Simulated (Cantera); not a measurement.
Feed: 1 mol Si, 1.8 mol HBr, at 977 °C and 17.0 Pa.

These are equilibrium values from Cantera (NASA tables, ideal gas, pure condensed phases), not measurements of a reactor. Candidate condensed phases: Br2, Si; 19 gas species. The tables' values for SiBr3, SiBr are old estimates; treat these amounts as uncertain. Kinetics and transport are ignored.

Base state: H2 0.369, SiBr2 0.347, HBr 0.268, SiBr3 0.00579, Br 0.00510, SiBr4 0.00509, SiHBr3 0.000151, H 2.25e-5 (mole fractions); condensed: Si(s).

What changes in the equilibrium state with this change: pressure from 17.0 Pa to 0.180 bar?


```csv
species,before,after
H2,0.369,0.538
SiBr4,0.00509,0.213
HBr,0.268,0.144
SiBr2,0.347,0.0691
SiHBr3,0.000151,0.0172
SiBr3,0.00579,0.0167
SiH2Br2,2.14e-6,0.000658
Br,0.00510,7.00e-5
"Si(s), mol",0.359,0.539
```
The tables' values for SiBr3 are old estimates; treat these amounts as uncertain.

What changes in the equilibrium state with this change: temperature from 977 °C to 275 °C?


| species | before | after |
|---|---|---|
| H2 | 0.369 | 0.666 |
| SiBr4 | 0.00509 | 0.332 |
| SiHBr3 | 0.000151 | 0.00231 |
| SiBr2 | 0.347 | 2.12e-8 |
| HBr | 0.268 | 0.000335 |
| Br | 0.00510 | <1e-9 |
| SiBr3 | 0.00579 | 2.22e-7 |
| H | 2.25e-5 | <1e-9 |
| Si(s), mol | 0.359 | 0.549 |
